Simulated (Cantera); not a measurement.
Input: 1 mol SiO₂, 1.5 mol C, 2.2 mol N₂, 0.61 mol CH₄, held at 1.00 Torr.

Equilibrium computed with Cantera from the NASA thermochemical tables; the gas is ideal and each condensed phase is pure. Candidate condensed phases: C, C₆H₆, C₇H₈, C₈H₁₈, H₂O, Si, SiC, SiO₂, Si₂N₂O, Si₃N₄; 151 gas species. The tables' values for SiN are old estimates; treat these amounts as uncertain. Gases not in the tables: Si₂H₆ and higher silanes. Rates play no part. All values below are at 2150 K.

Base state: N₂ 0.371, CO 0.291, H₂ 0.181, Si 0.0548, H 0.0491, SiO 0.0471, Si₂C 0.00270, HCN 0.00186 (mole fractions); condensed: SiC(s).

**Question.** What changes in the equilibrium state with this change: SiO₂ replaced by CuO?

**Answer.** 
```tsv
species	before	after
N₂	0.371	0.392
H₂	0.181	0.190
CO	0.291	0.180
Cu	0	0.180
Si	0.0548	0
SiO	0.0471	0
H	0.0491	0.0504
Si₂C	0.00270	0
SiH	0.000416	0
SiC₂	0.000345	0
Si₂	0.000258	0
SiC(s), mol	0.356	0
C(graphite), mol	0	1.06
```
Further candidate phases: Cu, CuO, Cu(OH)₂, Cu₂O.
